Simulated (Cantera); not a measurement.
Cantera with NASA thermochemical tables; ideal gases at 1 bar, condensed phases pure. Values are per mole of reaction as written; species without (g) are pure solids or liquids, kept so even where they would boil at 1 bar. VO: taken at fixed stoichiometry.

VO2(g) + H2(g) = H2O(g) + VO, with ΔH° = -441.0 kJ and ΔS° = -168.0 J/K at 300 K.

Q: How far is the shortcut ΔG° ≈ ΔH°(300 K) − T·ΔS°(300 K) from the full temperature-dependent value at 2248, 2273, 2298, 2323, 2348, 2373, 2398, 2423, 2448 K?

A: 
| T (K) | shortcut (kJ) | full (kJ) | difference (kJ) | difference in log10 K | condensed phases |
|---|---|---|---|---|---|
| 2248 | -63.3 | -98.7 | 35.5 | -0.82 | VO(l) |
| 2273 | -59.1 | -96.0 | 36.9 | -0.85 | VO(l) |
| 2298 | -54.9 | -93.2 | 38.4 | -0.87 | VO(l) |
| 2323 | -50.7 | -90.5 | 39.8 | -0.90 | VO(l) |
| 2348 | -46.5 | -87.8 | 41.3 | -0.92 | VO(l) |
| 2373 | -42.3 | -85.0 | 42.8 | -0.94 | VO(l) |
| 2398 | -38.1 | -82.3 | 44.2 | -0.96 | VO(l) |
| 2423 | -33.9 | -79.6 | 45.7 | -0.99 | VO(l) |
| 2448 | -29.7 | -76.9 | 47.2 | -1.01 | VO(l) |
The shortcut ignores heat capacities and the phase changes listed.
